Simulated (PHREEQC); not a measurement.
PHREEQC input (ion-association model, phreeqc.dat):

```
SOLUTION 1
  temp 25
  units mmol/kgw
  pH 7 charge
  F 240.6
  Na 28
  Si 35
  Cl 15
END
```

Output:

```
Initial solution 1.

-----------------------------Solution composition------------------------------

	Elements           Molality       Moles

	Cl                1.500e-02   1.500e-02
	F                 2.406e-01   2.406e-01
	Na                2.800e-02   2.800e-02
	Si                3.500e-02   3.500e-02

----------------------------Description of solution----------------------------

                                       pH  =   1.327      Charge balance
                                       pe  =   4.000
    Specific Conductance (µS/cm,  25°C)  = 18692
                        Density (g/cm³)  =   1.00169
                               Volume (L)  =   1.00512
                        Activity of water  =   0.997
                 Ionic strength (mol/kgw)  =   1.206e-01
                       Mass of water (kg)  =   1.000e+00
                 Total alkalinity (eq/kg)  =  -2.276e-01
                       Temperature (°C)  =  25.00
                  Electrical balance (eq)  =  -6.703e-15
 Percent error, 100*(Cat-|An|)/(Cat+|An|)  =  -0.00
                               Iterations  =  32
                                  Total H  = 1.111000e+02
                                  Total O  = 5.550622e+01

----------------------------Distribution of species----------------------------

                                               Log       Log       Log    mole V
   Species          Molality    Activity  Molality  Activity     Gamma  cm³/mol

   H+              5.765e-02   4.714e-02    -1.239    -1.327    -0.087      0.00
   OH-             2.865e-13   2.141e-13   -12.543   -12.669    -0.127     -3.68
   H2O             5.551e+01   9.972e-01     1.744    -0.001     0.000     18.07
Cl            1.500e-02
   Cl-             1.500e-02   1.129e-02    -1.824    -1.947    -0.123     18.37
F             2.406e-01
   SiF6-2          3.500e-02   1.238e-02    -1.456    -1.907    -0.451     43.76
   HF              2.988e-02   3.072e-02    -1.525    -1.513     0.012     12.50
   F-              5.816e-04   4.345e-04    -3.235    -3.362    -0.127     -1.02
   HF2-            6.645e-05   5.123e-05    -4.177    -4.291    -0.113     22.36
   NaF             5.273e-06   5.422e-06    -5.278    -5.266     0.012      7.26
H(0)          3.061e-14
   H2              1.530e-14   1.573e-14   -13.815   -13.803     0.012     28.61
Na            2.800e-02
   Na+             2.799e-02   2.168e-02    -1.553    -1.664    -0.111     -1.05
   NaF             5.273e-06   5.422e-06    -5.278    -5.266     0.012      7.26
   NaOH            4.515e-25   4.642e-25   -24.345   -24.333     0.012     (0)
O(0)          0.000e+00
   O2              0.000e+00   0.000e+00   -64.788   -64.776     0.012     30.40
Si            3.500e-02
   SiF6-2          3.500e-02   1.238e-02    -1.456    -1.907    -0.451     43.76
   H4SiO4          2.366e-07   2.432e-07    -6.626    -6.614     0.012     52.08
   H3SiO4-         1.007e-15   7.608e-16   -14.997   -15.119    -0.122     28.27
   H2SiO4-2        3.013e-27   1.098e-27   -26.521   -26.959    -0.438     (0)

------------------------------Saturation indices-------------------------------

  Phase               SI** log IAP   log K(298 K,   1 atm)

  Chalcedony       -3.06     -6.61   -3.55  SiO2
  H2(g)           -10.70    -13.80   -3.10  H2
  H2O(g)           -1.50     -0.00    1.50  H2O
  Halite           -5.18     -3.61    1.57  NaCl
  O2(g)           -61.88    -64.78   -2.89  O2
  Quartz           -2.63     -6.61   -3.98  SiO2
  SiO2(a)          -3.90     -6.61   -2.71  SiO2

**For a gas, SI = log10(fugacity). Fugacity = pressure * phi / 1 atm.
  For ideal gases, phi = 1.
```

No solid was allowed to form. SiF6-2 is the database's only silicon fluoride. Rows of some solids may be left out of the saturation table. The pe isn't typed and stays at its default of 4, so the indices of metals, sulfur and redox gases mean little. The printed conductance leaves out ions that have no diffusion coefficient in the database.
